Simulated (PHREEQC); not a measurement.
Part of a PHREEQC output (ion-association model, wateq4f.dat) (species under 1e-09 mol/kgw left out):

```
Initial solution 1.

-----------------------------Solution composition------------------------------

	Elements           Molality       Moles

	B                 3.300e-04   3.300e-04
	Cl                4.003e-01   4.003e-01
	Cu(2)             2.000e-01   2.000e-01
	F                 1.320e-03   1.320e-03
	K                 3.000e-04   3.000e-04

----------------------------Description of solution----------------------------

                                       pH  =   3.129      Charge balance
                                       pe  =   4.000
                        Activity of water  =   0.990
                 Ionic strength (mol/kgw)  =   5.317e-01
                       Mass of water (kg)  =   1.000e+00
                 Total alkalinity (eq/kg)  =  -1.320e-03
                       Temperature (°C)  =  20.00
                  Electrical balance (eq)  =   5.610e-10
 Percent error, 100*(Cat-|An|)/(Cat+|An|)  =   0.00
                               Iterations  =   8
                                  Total H  = 1.110147e+02
                                  Total O  = 5.550720e+01

----------------------------Distribution of species----------------------------

                                               Log       Log       Log    mole V
   Species          Molality    Activity  Molality  Activity     Gamma  cm³/mol

   H+              9.721e-04   7.424e-04    -3.012    -3.129    -0.117      0.00
   H2O             5.551e+01   9.904e-01     1.744    -0.004     0.000     18.05
B             3.300e-04
   H3BO3           3.252e-04   3.676e-04    -3.488    -3.435     0.053     (0)
   BF2(OH)2-       2.716e-06   1.596e-06    -5.566    -5.797    -0.231     (0)
   BF4-            1.071e-06   6.297e-07    -5.970    -6.201    -0.231     (0)
   BF3OH-          9.240e-07   5.430e-07    -6.034    -6.265    -0.231     (0)
   BF(OH)3-        8.904e-08   5.233e-08    -7.050    -7.281    -0.231     (0)
Cl            4.003e-01
   Cl-             3.648e-01   2.340e-01    -0.438    -0.631    -0.193     (0)
   CuCl+           3.122e-02   2.022e-02    -1.506    -1.694    -0.189     (0)
   CuCl2           2.128e-03   2.405e-03    -2.672    -2.619     0.053     (0)
   CuCl3-          2.817e-06   1.825e-06    -5.550    -5.739    -0.189     (0)
   CuCl4-2         8.943e-09   1.903e-09    -8.049    -8.721    -0.672     (0)
Cu(2)         2.000e-01
   Cu+2            1.663e-01   4.118e-02    -0.779    -1.385    -0.606     (0)
   CuCl+           3.122e-02   2.022e-02    -1.506    -1.694    -0.189     (0)
   CuCl2           2.128e-03   2.405e-03    -2.672    -2.619     0.053     (0)
   CuF+            3.661e-04   2.698e-04    -3.436    -3.569    -0.133     (0)
   CuCl3-          2.817e-06   1.825e-06    -5.550    -5.739    -0.189     (0)
   CuOH+           8.481e-07   5.494e-07    -6.072    -6.260    -0.189     (0)
   Cu2(OH)2+2      2.703e-07   7.971e-08    -6.568    -7.098    -0.530     (0)
   CuCl4-2         8.943e-09   1.903e-09    -8.049    -8.721    -0.672     (0)
   Cu(OH)2         1.355e-09   1.531e-09    -8.868    -8.815     0.053     (0)
F             1.320e-03
   F-              5.989e-04   3.772e-04    -3.223    -3.423    -0.201     (0)
   CuF+            3.661e-04   2.698e-04    -3.436    -3.569    -0.133     (0)
   HF              3.399e-04   3.842e-04    -3.469    -3.415     0.053     (0)
   BF2(OH)2-       2.716e-06   1.596e-06    -5.566    -5.797    -0.231     (0)
   BF4-            1.071e-06   6.297e-07    -5.970    -6.201    -0.231     (0)
   BF3OH-          9.240e-07   5.430e-07    -6.034    -6.265    -0.231     (0)
   HF2-            8.466e-07   5.331e-07    -6.072    -6.273    -0.201     (0)
   H2F2            4.066e-07   4.596e-07    -6.391    -6.338     0.053     (0)
   BF(OH)3-        8.904e-08   5.233e-08    -7.050    -7.281    -0.231     (0)
K             3.000e-04
   K+              3.000e-04   1.924e-04    -3.523    -3.716    -0.193     (0)

------------------------------Saturation indices-------------------------------

  Phase               SI** log IAP   log K(293 K,   1 atm)

  Atacamite        -1.60      5.97    7.57  Cu2(OH)3Cl
  Cu(OH)2          -3.97      4.87    8.83  Cu(OH)2
  CuF2             -7.78     -8.23   -0.45  CuF2
  CuF2:2H2O        -3.74     -8.24   -4.50  CuF2:2H2O
  H2(g)           -14.26    -17.39   -3.13  H2
  H2O(g)           -1.65     -0.00    1.64  H2O
  Melanothallite   -6.53     -2.65    3.88  CuCl2
  O2(g)           -56.40    -59.26   -2.85  O2
  Tenorite         -2.94      4.87    7.81  CuO

**For a gas, SI = log10(fugacity). Fugacity = pressure * phi / 1 atm.
  For ideal gases, phi = 1.
```

Question: What share of the F does its main species hold, and what mean charge does dissolved F carry?

Answer: F- holds 45 % of the F; over all its species the charge per F is -0.18.

This is a speciation only: nothing precipitates in the calculation. Real BF4- forms and hydrolyses slowly; the run takes it at equilibrium. Rows of some solids may be left out of the saturation table. The pe isn't typed and stays at its default of 4, so the indices of metals, sulfur and redox gases mean little.
